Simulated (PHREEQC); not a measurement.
Part of a PHREEQC output (ion-association model, phreeqc.dat) (species under 1e-09 mol/kgw left out):

```
Initial solution 1.

-----------------------------Solution composition------------------------------

	Elements           Molality       Moles

	F                 1.850e-02   1.850e-02
	N(-3)             4.500e-03   4.500e-03

----------------------------Description of solution----------------------------

                                       pH  =   2.823      Charge balance
                                       pe  =   4.000
    Specific Conductance (µS/cm,  25°C)  = 1154
                        Density (g/cm³)  =   0.99726
                               Volume (L)  =   1.00320
                        Activity of water  =   1.000
                 Ionic strength (mol/kgw)  =   6.120e-03
                       Mass of water (kg)  =   1.000e+00
                 Total alkalinity (eq/kg)  =  -1.400e-02
                       Temperature (°C)  =  25.00
                  Electrical balance (eq)  =   9.368e-13
 Percent error, 100*(Cat-|An|)/(Cat+|An|)  =   0.00
                               Iterations  =   7
                                  Total H  = 1.110444e+02
                                  Total O  = 5.550622e+01

----------------------------Distribution of species----------------------------

                                               Log       Log       Log    mole V
   Species          Molality    Activity  Molality  Activity     Gamma  cm³/mol

   H+              1.620e-03   1.504e-03    -2.790    -2.823    -0.032      0.00
   H2O             5.551e+01   9.996e-01     1.744    -0.000     0.000     18.07
F             1.850e-02
   HF              1.211e-02   1.212e-02    -1.917    -1.916     0.001     12.50
   F-              5.849e-03   5.376e-03    -2.233    -2.270    -0.037     -1.27
   HF2-            2.718e-04   2.501e-04    -3.566    -3.602    -0.036     22.10
N(-3)         4.500e-03
   NH4+            4.500e-03   4.128e-03    -2.347    -2.384    -0.037     18.00
   NH3             1.562e-09   1.564e-09    -8.806    -8.806     0.001     24.42

------------------------------Saturation indices-------------------------------

  Phase               SI** log IAP   log K(298 K,   1 atm)

  H2(g)           -13.69    -16.80   -3.10  H2
  H2O(g)           -1.50     -0.00    1.50  H2O
  NH3(g)          -10.60     -8.81    1.80  NH3
  O2(g)           -55.90    -58.79   -2.89  O2

**For a gas, SI = log10(fugacity). Fugacity = pressure * phi / 1 atm.
  For ideal gases, phi = 1.
```

Task: What share of the F does its main species hold, and what mean charge does dissolved F carry?

Result: HF holds 65 % of the F; over all its species the charge per F is -0.33.

Precipitation was switched off in this run. Rows of some solids may be left out of the saturation table. The pe isn't typed and stays at its default of 4, so the indices of metals, sulfur and redox gases mean little. The printed conductance leaves out ions that have no diffusion coefficient in the database.
